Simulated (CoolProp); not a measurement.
The fluid at 293.15 K and 0.128 MPa (liquid) is heated at constant pressure to 376.1 K. The same conditions are run with several fluids, on thermodynamics alone (safety and materials aside).

The numbers come from the reference Helmholtz-energy equation of state of each fluid (octamethyltrisiloxane (MDM): Thol 2017; n-perfluorohexane: Gao 2022; R113: Marx 1992; acetone: Lemmon 2006; isopentane: Lemmon 2006) in CoolProp.

Question: Rank octamethyltrisiloxane (MDM), n-perfluorohexane, R113, acetone, isopentane by heat (kJ/kg), highest first.

Answer: acetone (652), isopentane (501), R113 (209), n-perfluorohexane (165), octamethyltrisiloxane (MDM) (155)

```json
[
 {"fluid": "octamethyltrisiloxane (MDM)", "final phase": "liquid", "final density (kg/m³)": "734"},
 {"fluid": "n-perfluorohexane", "final phase": "gas", "final density (kg/m³)": "14.6"},
 {"fluid": "R113", "final phase": "gas", "final density (kg/m³)": "7.91"},
 {"fluid": "acetone", "final phase": "gas", "final density (kg/m³)": "2.46"},
 {"fluid": "isopentane", "final phase": "gas", "final density (kg/m³)": "3.03"}
]
```
